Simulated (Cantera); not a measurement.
Input (Python, Cantera) and output of one run.

```python
import numpy as np
import cantera as ct

gas_names = """
    N2 Hg NO2
""".split()
cond_names = """
    HgO(s)
""".split()


def load(file, names, dense=False):
    # The tables refer to 1 bar. Condensed volumes are neglected.
    table = {s.name: s for s in ct.Species.list_from_file(file)}
    out = []
    for n in names:
        d = dict(table[n].input_data)
        d["thermo"] = dict(d["thermo"], **{"reference-pressure": 1e5})
        if dense:
            d["equation-of-state"] = {"model": "constant-volume", "density": "1e6 g/cm^3"}
        out.append(ct.Species.from_dict(d))
    return out


species = {s.name: s for s in load("nasa_gas.yaml", gas_names) + load("nasa_condensed.yaml", cond_names)}
# Each term lists the table entries of one substance; the one whose range holds T is used.
reactions = {
    'N2(g) + 4 HgO = 4 Hg(g) + 2 NO2(g)':
        [(-1, ['N2']), (-4, ['HgO(s)']), (4, ['Hg']), (2, ['NO2'])],
}


def pick(names, T):
    return next(species[n] for n in names if species[n].thermo.min_temp <= T <= species[n].thermo.max_temp)


results = []
for label, terms in reactions.items():
    print(label)
    print("     T/K   dH/kJ  dS/(J/K)   dG/kJ   log10 K")
    for T in [300, 400, 450, 500, 550, 600, 650, 700, 750]:
        used = [(nu, pick(names, T)) for nu, names in terms]
        dH = sum(nu * s.thermo.h(T) for nu, s in used) / 1e6
        dS = sum(nu * s.thermo.s(T) for nu, s in used) / 1e3
        dG = dH - T * dS / 1e3
        logK = -dG * 1e6 / (ct.gas_constant * T * np.log(10))
        results.append((label, T, dH, dS, dG, logK, [s.name for _, s in used]))
        print(f"{T:8g} {dH:8.1f} {dS:8.1f} {dG:8.1f} {logK:8.2f}")
```

Output:

```
N2(g) + 4 HgO = 4 Hg(g) + 2 NO2(g)
     T/K   dH/kJ  dS/(J/K)   dG/kJ   log10 K
     300    677.0    707.2    464.8   -80.93
     400    671.6    691.9    394.9   -51.56
     450    668.6    684.8    360.4   -41.84
     500    665.4    678.0    326.4   -34.10
     550    662.0    671.6    292.6   -27.79
     600    658.6    665.6    259.2   -22.57
     650    655.0    659.8    226.1   -18.17
     700    651.3    654.4    193.2   -14.42
     750    647.5    649.1    160.6   -11.19
```

Cantera with NASA thermochemical tables; ideal gases at 1 bar, condensed phases pure. Condensed species are held in their standard states even where they would react or evaporate.
